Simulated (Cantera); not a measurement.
# Fe + CO + N2 + H2S (metals in furnace atmospheres)

Feed: 1 mol Fe, 0.83 mol CO, 2.6 mol N2, 2.9 mol H2S.

These are equilibrium values from Cantera (NASA tables, ideal gas, pure condensed phases), not measurements of a reactor. Candidate condensed phases: C, C6H6, C7H8, C8H18, Fe, Fe(CO)5, FeO, Fe(OH)2, Fe(OH)3, FeS, FeSO4, FeS2, Fe2O3, Fe2(SO4)3, Fe3O4, H2O, H2SO4, S; 154 gas species. FeS: taken at fixed stoichiometry. Kinetics and transport are ignored.

Stable condensed phases:

```
T in K \ P in Pa
              10      41     160     670    2700   11000   45000  180000  740000 3000000
   1300        A       A       A       A       A       A       A       A       A       A
   1250        A       A       A       A       A       A       A       A       A       B
   1200        A       A       A       A       A       A       A       A       A       B
   1150        A       A       A       A       A       A       A       A       B       B
   1100        A       A       A       A       A       A       A       A       B       B
   1050        A       A       A       A       A       A       A       B       B       B
   1000        A       A       A       A       A       A       B       B       B       B
    950        A       A       A       A       A       B       B       B       B       B
    900        A       A       A       A       A       B       B       B       B       B
    850        A       A       A       A       B       B       B       B       B       B
    800        A       A       A       B       B       B       B       B       B       B
    750        A       B       B       B       B       B       B       B       B       C
```

A: FeS; B: C + FeS; C: C + FeS + FeS2.
